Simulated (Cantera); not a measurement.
An isothermal, constant-pressure homogeneous reactor starts with 2.24 % C2H4, 0.525 % O2, 97.2 % N2, equivalence ratio 13, at 1450 K and 750 Torr.

Computed with Cantera and GRI-Mech 3.0 (53 species, 325 reactions). GRI-Mech 3.0 was tuned for natural gas; its chemistry of ethylene as a main component is partial and can be far from experiment. GRI-Mech 3.0 stops at C3 and has no aromatics, soot or wall deposition, so with more carbon than oxygen in the feed, carbon stays in small species such as C2H2 where larger ones or solid carbon would form.

**Question.** Predict: x(C2H4) at 20.0 s; x(CO2) at 20.0 s; x(CH4) at 20.0 s.

**Answer.** 
* **x(C2H4) at 20.0 s**: 0.000177 (gas-phase equilibrium 4.11e-5)
* **x(CO2) at 20.0 s**: 0.000271 (gas-phase equilibrium 6.74e-10)
* **x(CH4) at 20.0 s**: 0.00135 (gas-phase equilibrium 0.000363)
